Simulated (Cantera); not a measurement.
What does this Cantera script print?

```python
import numpy as np
import cantera as ct

gas = ct.Solution("gri30.yaml")
gas.TPX = 1225, 54000, {'C2H4': 0.0075, 'O2': 0.12, 'N2': 1}
reactor = ct.IdealGasConstPressureReactor(gas, energy="off", clone=False)
net = ct.ReactorNet([reactor])
net.rtol, net.atol = 1e-08, 1e-18
show = ['C2H4', 'O2', 'CO', 'HCN', 'CH2', 'C2H6']
times = np.geomspace(0.0007, 6, 11)

steps = ct.SolutionArray(gas, extra=["t"])
rows = []
print(f"{'t/s':>10s}{'T/K':>9s}{'P/Pa':>11s}" + "".join(f"{s:>11s}" for s in show))
for t in times:
    while net.time < t:
        t_next = net.step()
        steps.append(gas.state, t=t_next)
    rows.append([np.interp(t, steps.t, y) for y in (steps.T, steps.P, *steps(*show).X.T)])
    print(f"{t:10.3e}{rows[-1][0]:9.1f}{rows[-1][1]:11.4g}" + "".join(f"{x:11.3e}" for x in rows[-1][2:]))
rate = np.gradient(steps.T, steps.t)
print("integrator steps:", len(steps.t))
if steps.T.max() > steps.T[0] + 200:
    print(f"time of steepest temperature rise: {steps.t[rate.argmax()]:.4e} s")
gas.TPX = 1225, 54000, {'C2H4': 0.0075, 'O2': 0.12, 'N2': 1}
gas.equilibrate("TP")
print(f"equilibrium (TP): T = {gas.T:.1f} K  " + "  ".join(f"{s} {gas[s].X[0]:.3e}" for s in show))
```

Output:

```
       t/s      T/K       P/Pa       C2H4         O2         CO        HCN        CH2       C2H6
 7.000e-04   1225.0    5.4e+04  3.788e-03  1.017e-01  3.245e-03  4.139e-10  8.554e-07  7.962e-06
 1.731e-03   1225.0    5.4e+04  1.281e-17  8.930e-02  7.321e-03  3.709e-10  9.720e-13  9.520e-18
 4.283e-03   1225.0    5.4e+04  1.006e-23  8.766e-02  3.086e-03  8.321e-12  1.321e-20 -1.921e-26
 1.059e-02   1225.0    5.4e+04  3.365e-25  8.681e-02  8.976e-04  3.307e-13 -5.622e-22  1.618e-27
 2.620e-02   1225.0    5.4e+04  2.770e-29  8.654e-02  1.898e-04  4.066e-14  9.133e-21  4.442e-29
 6.481e-02   1225.0    5.4e+04  5.170e-29  8.648e-02  3.203e-05  1.238e-14 -1.814e-22  5.814e-30
 1.603e-01   1225.0    5.4e+04  5.299e-29  8.647e-02  4.591e-06  5.995e-15 -4.206e-21  5.188e-29
 3.965e-01   1225.0    5.4e+04  3.806e-29  8.647e-02  5.384e-07  3.444e-15 -1.074e-22  3.228e-30
 9.807e-01   1225.0    5.4e+04  4.679e-29  8.647e-02  4.349e-08  1.979e-15 -1.851e-23  3.498e-29
 2.426e+00   1225.0    5.4e+04 -2.208e-31  8.647e-02  3.352e-09  9.195e-16  4.101e-26  1.455e-31
 6.000e+00   1225.0    5.4e+04 -2.578e-34  8.647e-02  2.044e-09  2.008e-16  6.775e-30  1.633e-34
integrator steps: 2230
equilibrium (TP): T = 1225.0 K  C2H4 4.883e-60  O2 8.639e-02  CO 1.925e-09  HCN 1.004e-26  CH2 3.386e-41  C2H6 3.914e-70
```

Cantera simulation using GRI-Mech 3.0 (53 species, 325 reactions); the numbers are that mechanism's predictions, not measurements. GRI-Mech 3.0 was tuned for natural gas; its chemistry of ethylene as a main component is partial and can be far from experiment. The temperature is held fixed by assumption; the heat of reaction is taken as removed at once.
